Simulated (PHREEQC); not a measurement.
1 g of hydrous ferric oxide (600 m²/g; 0.2 weak and 0.005 strong sites per Fe, Dzombak-Morel constants, diffuse double layer) in 1 kg of water with 0.3 mol/kgw of an inert sodium salt and 0.14 mmol/kgw NaAsO2, at 25 °C; the pH is set by adding NaOH or the inert anion's acid. No oxygen is let in. CO2 from the air is kept out. Nothing may precipitate in this run.

Base run: PHREEQC, ion-association model, wateq4f.dat. Each further column changes one thing. The table gives surface charge σ (C/m²).

| pH | base | background salt from 0.3 to 0.03 mol/kgw | oxide from 1 to 5 g/kgw | 0.0042 mol/kgw NaF added |
|---|---|---|---|---|
| 3 | 0.351 | 0.332 | 0.364 | … |
| 3.38 | 0.345 | 0.313 | 0.360 | 0.173 |
| 4.12 | 0.325 | … | 0.340 | 0.158 |
| 4.5 | 0.303 | … | 0.316 | 0.151 |
| 4.88 | 0.271 | 0.166 | 0.281 | 0.141 |
| 5.62 | 0.190 | … | 0.196 | 0.109 |
| 6 | 0.150 | 0.073 | 0.153 | 0.090 |
| 6.38 | 0.114 | 0.053 | 0.116 | 0.070 |
| 7.12 | 0.057 | 0.024 | 0.058 | … |
| 7.5 | 0.033 | 0.013 | 0.034 | 0.020 |
| 7.88 | 0.012 | 0.005 | 0.012 | 0.004 |
| 8.62 | -0.028 | -0.011 | -0.028 | -0.031 |
| 9 | -0.050 | -0.021 | -0.051 | -0.052 |

Question: Fill in the missing entries.

Answer: 
- 3, 0.0042 mol/kgw NaF added: 0.189
- 4.12, background salt from 0.3 to 0.03 mol/kgw: 0.248
- 4.5, background salt from 0.3 to 0.03 mol/kgw: 0.207
- 5.62, background salt from 0.3 to 0.03 mol/kgw: 0.099
- 7.12, 0.0042 mol/kgw NaF added: 0.036

The oxide is taken as insoluble; below pH 4 it would dissolve.
